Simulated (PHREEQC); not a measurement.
Predominance of Mn at 25 °C: total Mn 7e-06 mol/kgw, in an inert sodium salt; pH is set by adding NaOH or an inert acid, and the ionic strength runs from 0.010 to 0.15 mol/kgw over the map. No CO2 enters from the air. The second axis is pe, inside the stability field of water, with full redox equilibrium. Solids allowed: Pyrochroite, Pyrolusite, Manganite, Hausmannite, Bixbyite. Others were left out.  Each point names the form that holds most of the Mn.

Model: ion-association model, wateq4f.dat, run in PHREEQC.

Question: Which form predominates at each of these points? (1) pH 12, pe 6.5 (Eh 0.38 V); (2) pH 1, pe 15.5 (Eh 0.92 V); (3) pH 11, pe 2 (Eh 0.12 V); (4) pH 12, pe -7 (Eh -0.41 V).

Answer: (1) Pyrolusite (solid); (2) Mn+2; (3) Hausmannite (solid); (4) Pyrochroite (solid).

Phases and species missing from the database can't appear, and slow reactions may keep a real system off this map.
